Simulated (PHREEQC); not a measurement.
2.6 g of hydrous ferric oxide (600 m²/g; 0.2 weak and 0.005 strong sites per Fe, Dzombak-Morel constants, diffuse double layer) in 1 kg of water with 0.005 mol/kgw of an inert sodium salt and 5.4e-05 mol CdCl2 and 0.01 mol H3BO3, at 25 °C; the pH is set by adding NaOH or the inert anion's acid. O2 is buffered at 0.21 atm. CO2 from the air is kept out. No solid was allowed to form.

Base run: PHREEQC, ion-association model, wateq4f.dat. Each further column changes one thing. The table gives B sorbed (%).

```
pH    base  no electrostatic term (-no_edl)  background salt from 0.005 to 0.0005 mol/kgw  oxide from 2.6 to 13 g/kgw
----  ----  -------------------------------  --------------------------------------------  --------------------------
4      1.1                              0.0                                             ?                         4.1
5      1.6                              0.0                                           1.7                           ?
5.5    1.7                              0.0                                           1.8                           ?
6.5    1.8                                ?                                           1.8                         8.3
7      1.8                              0.8                                           1.8                         8.3
8      1.7                              1.7                                           1.7                           ?
9      1.1                                ?                                           1.1                         5.3
9.5    0.6                              0.2                                           0.6                         2.9
10.5   0.1                              0.0                                           0.1                         0.4
11     0.0                              0.0                                           0.0                         0.1
12     0.0                              0.0                                           0.0                         0.0
```

Question: Complete the blanks.

Answer: 
- 4, background salt from 0.005 to 0.0005 mol/kgw: 1.4
- 5, oxide from 2.6 to 13 g/kgw: 7.1
- 5.5, oxide from 2.6 to 13 g/kgw: 7.8
- 6.5, no electrostatic term (-no_edl): 0.3
- 8, oxide from 2.6 to 13 g/kgw: 7.9
- 9, no electrostatic term (-no_edl): 0.7

 In at least one series the solution becomes supersaturated in solids that the run did not let form, among them Cd(OH)2.
